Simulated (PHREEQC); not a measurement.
0.5 mol of Cu3(PO4)2:3H2O (Cu3(PO4)2:3H2O) is brought to equilibrium with 1 kg of water holding 41 mmol/kgw HCl, at 25 °C under several pressures of CO2. Oxygen is held at 0.21 atm. The run lets Cu3(PO4)2:3H2O, Cu(OH)2, Malachite, Atacamite precipitate or redissolve, and no other solid.

Computed with PHREEQC (ion-association model, wateq4f.dat).

### Question
Predict CO2 (mol/kgw) at log pCO2 (atm) = -4.5, -3.5, -0.5, 0.

### Answer
| log pCO2 (atm) | CO2 (mol/kgw) |
|---|---|
| -4.5 | 1.06e-6 |
| -3.5 | 1.06e-5 |
| -0.5 | 0.0106 |
| 0 | 0.0334 |

H3PO4, which wateq4f.dat lacks, is added to it with the constant of phreeqc.dat. The database has no phosphate complexes of Cu.
